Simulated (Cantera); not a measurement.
A closed system holds: 1 mol CHF₃, 3.5 mol H₂, at 1.00 Torr.

Method: chemical equilibrium by Gibbs-energy minimisation in Cantera with the NASA 1993 tables (ideal gas, pure condensed phases). Candidate condensed phases: C, C₆H₆, C₇H₈, C₈H₁₈; 110 gas species. Ions and electrons are included (thermal ionisation). Equilibrium is a limit: real reactors are often held back by kinetics, nucleation or transport. All values below are at 4227 °C.

Base state: H 0.666, F 0.250, C 0.0832, HF 0.000484, e- 9.68e-5, C+ 9.26e-5, H₂ 4.95e-5, CF 3.58e-5 (mole fractions); condensed: gas only.

**Question.** What changes in the equilibrium state with this change: CHF₃ replaced by c-C₄F₈?

**Answer.** 
```tsv
species	before	after
F	0.250	0.421
H	0.666	0.368
C	0.0832	0.210
C₂	3.17e-5	0.000202
CF	3.58e-5	0.000152
```
The feed counts by its element totals alone.
